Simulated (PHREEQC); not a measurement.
PHREEQC input (ion-association model, wateq4f.dat):

```
SOLUTION_MASTER_SPECIES
  Tma  Tma+  0  Tma  74.145  # tetramethylammonium, taken as a free cation
SOLUTION_SPECIES
  Tma+ = Tma+
    -log_k 0
    -gamma 4.0 0
SOLUTION 1
  temp 25
  units mmol/kgw
  pH 7 charge
  Tma 2
  B 0.033
  C(4) 48
  Na 96
END
```

Output (species under 1e-12 mol/kgw left out):

```
Initial solution 1.

-----------------------------Solution composition------------------------------

	Elements           Molality       Moles

	B                 3.300e-05   3.300e-05
	C(4)              4.800e-02   4.800e-02
	Na                9.600e-02   9.600e-02
	Tma               2.000e-03   2.000e-03

----------------------------Description of solution----------------------------

                                       pH  =  11.390      Charge balance
                                       pe  =   4.000
                        Activity of water  =   0.998
                 Ionic strength (mol/kgw)  =   1.116e-01
                       Mass of water (kg)  =   1.000e+00
                 Total alkalinity (eq/kg)  =   9.800e-02
                       Total CO2 (mol/kg)  =   4.800e-02
                       Temperature (°C)  =  25.00
                  Electrical balance (eq)  =   7.208e-10
 Percent error, 100*(Cat-|An|)/(Cat+|An|)  =   0.00
                               Iterations  =   8
                                  Total H  = 1.110170e+02
                                  Total O  = 5.565357e+01

----------------------------Distribution of species----------------------------

                                               Log       Log       Log    mole V
   Species          Molality    Activity  Molality  Activity     Gamma  cm³/mol

   OH-             3.253e-03   2.450e-03    -2.488    -2.611    -0.123     (0)
   H+              4.966e-12   4.077e-12   -11.304   -11.390    -0.086      0.00
   H2O             5.551e+01   9.977e-01     1.744    -0.001     0.000     18.07
B             3.300e-05
   H2BO3-          3.283e-05   2.413e-05    -4.484    -4.617    -0.134     (0)
   H3BO3           1.666e-07   1.710e-07    -6.778    -6.767     0.011     (0)
C(4)          4.800e-02
   CO3-2           3.017e-02   1.126e-02    -1.520    -1.948    -0.428     (0)
   NaCO3-          1.654e-02   1.293e-02    -1.781    -1.888    -0.107     (0)
   HCO3-           1.253e-03   9.791e-04    -2.902    -3.009    -0.107     (0)
   NaHCO3          3.308e-05   3.394e-05    -4.480    -4.469     0.011     (0)
   CO2             8.767e-09   8.995e-09    -8.057    -8.046     0.011     (0)
Na            9.600e-02
   Na+             7.943e-02   6.165e-02    -1.100    -1.210    -0.110     (0)
   NaCO3-          1.654e-02   1.293e-02    -1.781    -1.888    -0.107     (0)
   NaHCO3          3.308e-05   3.394e-05    -4.480    -4.469     0.011     (0)
Tma           2.000e-03
   Tma+            2.000e-03   1.523e-03    -2.699    -2.817    -0.118     (0)

------------------------------Saturation indices-------------------------------

  Phase               SI** log IAP   log K(298 K,   1 atm)

  CO2(g)           -6.58     -8.05   -1.47  CO2
  H2(g)           -30.78    -33.93   -3.15  H2
  H2O(g)           -1.51     -0.00    1.51  H2O
  Nahcolite        -3.67     -4.22   -0.55  NaHCO3
  Natron           -3.07     -4.38   -1.31  Na2CO3:10H2O
  O2(g)           -21.63    -24.52   -2.89  O2
  Thermonatrite    -4.49     -4.37    0.12  Na2CO3:H2O
  Trona            -7.79     -8.59   -0.80  NaHCO3:Na2CO3:2H2O

**For a gas, SI = log10(fugacity). Fugacity = pressure * phi / 1 atm.
  For ideal gases, phi = 1.
```

This is a speciation only: nothing precipitates in the calculation. Complexes and solids missing from the database can't appear. (CH3)4N+ isn't in the database: it is added as a free cation with an ion size of 4 Å. Rows of some solids may be left out of the saturation table. The pe isn't typed and stays at its default of 4, so the indices of metals, sulfur and redox gases mean little.
